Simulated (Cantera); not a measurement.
## Premixed flame

A freely propagating, adiabatic, planar premixed flame of C2H4 : O2 : N2 = 1.3 : 2.73 : 8.18 (molar parts), equivalence ratio 1.4, unburnt at 400 K and 0.630 bar; mixture-averaged transport, grid criteria slope 0.08 and curve 0.16, no radiation.

Computed with Cantera and GRI-Mech 3.0 (53 species, 325 reactions). GRI-Mech 3.0 was tuned for natural gas; its chemistry of ethylene as a main component is partial and can be far from experiment. Burning velocities carry a grid error of a few per cent, more on coarse grids.

```
z (mm)   T (K)  u (m/s)    x C2H4     x O2     x HCO     x CH4    x C2H    x C2H2
-------  -----  -------  --------  -------  --------  --------  -------  --------
-0.933     400     1.77     0.106    0.224     <1e-8   1.29e-8    <1e-8     <1e-8
-0.622     400     1.77     0.106    0.223     <1e-8   2.55e-7    <1e-8   2.62e-8
-0.466     401     1.77     0.106    0.223     <1e-8   2.11e-6    <1e-8   3.12e-7
-0.311     411     1.83     0.105    0.221     <1e-8   3.20e-5    <1e-8   8.60e-6
-0.155     679     3.10    0.0937    0.197   3.31e-6  0.000810    <1e-8  0.000548
-0.0777   1153     5.42    0.0658    0.151   8.70e-5   0.00202  7.67e-8   0.00276
0         1632     7.91    0.0288   0.0960  0.000236   0.00206  5.61e-6   0.00756
0.0777    1968     9.74   0.00652   0.0539  0.000165   0.00113  3.22e-5   0.00873
0.155     2161     10.8  0.000771   0.0285   8.48e-5  0.000413  3.83e-5   0.00442
0.311     2279     11.3   3.49e-6  0.00907   9.69e-6   2.95e-5  5.08e-6  0.000314
0.622     2306     11.4     <1e-8  0.00345   2.42e-7   8.61e-8  1.55e-8   8.23e-7
1.24      2324     11.5     <1e-8  0.00274   2.00e-7     <1e-8    <1e-8     <1e-8
2.49      2348     11.6     <1e-8  0.00235   1.82e-7     <1e-8    <1e-8     <1e-8
```
x: mole fraction of selected species; z is measured from the peak of heat release.

| Property | Result |
|---|---|
| laminar burning velocity | 177 cm/s |
| thermal thickness | 0.311 mm |
| peak x(HCO) | 0.000236 |
| peak x(CH4) | 0.00223 |
| peak x(C2H) | 4.14e-5 |
| peak x(C2H2) | 0.00924 |
